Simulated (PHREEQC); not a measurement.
A made-up water analysis in mg/L, 25 °C, pH 6.8, pe 11.3:

```json
[
 {"constituent": "Na", "mg/L": "0.0942"},
 {"constituent": "K", "mg/L": "0.000141"},
 {"constituent": "Ca", "mg/L": "0.0584"},
 {"constituent": "Mg", "mg/L": "0.00211"},
 {"constituent": "Cl", "mg/L": "0.0491"},
 {"constituent": "S(6) as SO4", "mg/L": "0.167"},
 {"constituent": "Alkalinity as HCO3", "mg/L": "0.152"},
 {"constituent": "Si as SiO2", "mg/L": "0.000323"}
]
```

Valence states are taken as typed.

Computed with PHREEQC (ion-association model, phreeqc.dat).

### Question
Give the saturation index SI = log(IAP/K) of Quartz (SiO2), SiO2(a) (SiO2), Chalcedony (SiO2), before anything precipitates. Which could form?

### Answer
Quartz -4.29; SiO2(a) -5.56; Chalcedony -4.72. All of them are undersaturated. (pH 6.80.)
